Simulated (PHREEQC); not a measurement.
# Geothermal or formation water

A made-up water analysis in mmol/kgw, 80 °C, pH 6.87, pe 1.1: Na 341; K 61; Ca 15.4; Mg 10.6; Cl 376; S(6) 41.4; Alkalinity (meq/kgw) 0.769; Ba 0.02.

Valence states are taken as typed.

Model: ion-association model, phreeqc.dat, run in PHREEQC.

```json
{
 "ionic_strength": "0.471 mol/kgw",
 "activity_of_water": "0.986",
 "specific_conductance": "93500 µS/cm",
 "density": "0.992 g/cm³",
 "charge_balance_error": "-0.6 %"
}
```

```csv
species,molality,activity,log γ
Cl-,0.376,0.235,-0.205
Na+,0.332,0.228,-0.163
K+,0.0577,0.0356,-0.209
SO4-2,0.0220,0.00397,-0.745
Ca+2,0.0128,0.00287,-0.648
NaSO4-,0.00909,0.00609,-0.174
```

No solid was allowed to form. Examples of supersaturated solids here: Barite. Others may be too. Constants without temperature data keep their 25 °C values here.
